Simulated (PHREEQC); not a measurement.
0.19 g of hydrous ferric oxide (600 m²/g; 0.2 weak and 0.005 strong sites per Fe, Dzombak-Morel constants, diffuse double layer) in 1 kg of water with 0.001 mol/kgw of an inert sodium salt and 0.3 mmol/kgw CaCl2 and 0.0033 mmol/kgw NaAsO2, at 25 °C; the pH is set by adding NaOH or the inert anion's acid. No oxygen is let in. CO2 from the air is kept out. No solid was allowed to form.

Computed with PHREEQC (ion-association model, wateq4f.dat).

Task: Predict surface charge σ (C/m²) at pH = 5.5, 6, 7, 8.5.

Result: 
| pH | surface charge σ (C/m²) |
|---|---|
| 5.5 | 0.041 |
| 6 | 0.025 |
| 7 | 0.008 |
| 8.5 | -0.001 |
